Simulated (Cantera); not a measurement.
Mixture: 3.91 % C₂H₄, 23.4 % O₂, 72.7 % N₂, at 101000 Pa, adiabatic and at constant volume. Ignition delay is the time to a rise of 400 K.

Model: GRI-Mech 3.0 (53 species, 325 reactions), integrated in Cantera. GRI-Mech 3.0 was tuned for natural gas; its chemistry of ethylene as a main component is partial and can be far from experiment.

Question: Predict: delay at 1175 K; delay at 1375 K; delay at 1575 K; delay at 1775 K; delay at 1975 K; apparent activation energy between 1775 and 1975 K.

Answer: 
| Quantity | Value |
|---|---|
| delay at 1175 K | 0.492 ms |
| delay at 1375 K | 63.3 µs |
| delay at 1575 K | 26.0 µs |
| delay at 1775 K | 13.8 µs |
| delay at 1975 K | 8.30 µs |
| apparent activation energy between 1775 and 1975 K | 75 kJ/mol |
